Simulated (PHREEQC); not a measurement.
Part of a PHREEQC output (ion-association model, phreeqc.dat) (species under 1e-09 mol/kgw left out):

```
Initial solution 1.

-----------------------------Solution composition------------------------------

	Elements           Molality       Moles

	B                 4.940e-02   4.940e-02
	Cu(2)             1.200e-03   1.200e-03
	F                 9.600e-03   9.600e-03
	N(5)              1.800e-01   1.800e-01

----------------------------Description of solution----------------------------

                                       pH  =   0.842      Charge balance
                                       pe  =   4.000
    Specific Conductance (µS/cm,  20°C)  = 53548
                        Density (g/cm³)  =   1.00559
                               Volume (L)  =   1.00893
                        Activity of water  =   0.993
                 Ionic strength (mol/kgw)  =   1.830e-01
                       Mass of water (kg)  =   1.000e+00
                 Total alkalinity (eq/kg)  =  -1.872e-01
                       Temperature (°C)  =  20.00
                  Electrical balance (eq)  =   1.878e-15
 Percent error, 100*(Cat-|An|)/(Cat+|An|)  =   0.00
                               Iterations  =  13
                                  Total H  = 1.113376e+02
                                  Total O  = 5.618931e+01

----------------------------Distribution of species----------------------------

                                               Log       Log       Log    mole V
   Species          Molality    Activity  Molality  Activity     Gamma  cm³/mol

   H+              1.794e-01   1.440e-01    -0.746    -0.842    -0.096      0.00
   H2O             5.551e+01   9.930e-01     1.744    -0.003     0.000     18.05
B             4.940e-02
   H3BO3           4.758e-02   4.963e-02    -1.323    -1.304     0.018     38.83
   BF4-            1.554e-03   1.169e-03    -2.809    -2.932    -0.124     (0)
   BF3OH-          1.866e-04   1.403e-04    -3.729    -3.853    -0.124     (0)
   BF2(OH)2-       7.639e-05   5.745e-05    -4.117    -4.241    -0.124     (0)
   BF(OH)3-        3.488e-07   2.623e-07    -6.457    -6.581    -0.124     (0)
Cu(2)         1.200e-03
   Cu+2            1.200e-03   4.065e-04    -2.921    -3.391    -0.470    -25.78
   CuF+            1.315e-07   9.886e-08    -6.881    -7.005    -0.124     (0)
F             9.600e-03
   HF              2.652e-03   2.766e-03    -2.577    -2.558     0.018     12.26
   BF4-            1.554e-03   1.169e-03    -2.809    -2.932    -0.124     (0)
   BF3OH-          1.866e-04   1.403e-04    -3.729    -3.853    -0.124     (0)
   BF2(OH)2-       7.639e-05   5.745e-05    -4.117    -4.241    -0.124     (0)
   F-              1.956e-05   1.400e-05    -4.709    -4.854    -0.145     -1.03
   BF(OH)3-        3.488e-07   2.623e-07    -6.457    -6.581    -0.124     (0)
   HF2-            1.895e-07   1.425e-07    -6.722    -6.846    -0.124     22.17
   CuF+            1.315e-07   9.886e-08    -6.881    -7.005    -0.124     (0)
N(5)          1.800e-01
   NO3-            1.800e-01   1.268e-01    -0.745    -0.897    -0.152     29.36

------------------------------Saturation indices-------------------------------

  Phase               SI** log IAP   log K(293 K,   1 atm)

  H2(g)            -9.72    -12.81   -3.09  H2
  H2O(g)           -1.64     -0.00    1.63  H2O
  O2(g)           -65.55    -68.40   -2.85  O2

**For a gas, SI = log10(fugacity). Fugacity = pressure * phi / 1 atm.
  For ideal gases, phi = 1.
```

### Question
What share of the B does its main species hold, and what mean charge does dissolved B carry?

### Answer
H3BO3 holds 96 % of the B; over all its species the charge per B is -0.04.

Precipitation was switched off in this run. Species that the database lacks are ignored. Real BF4- forms and hydrolyses slowly; the run takes it at equilibrium. Rows of some solids may be left out of the saturation table. The pe isn't typed and stays at its default of 4, so the indices of metals, sulfur and redox gases mean little.
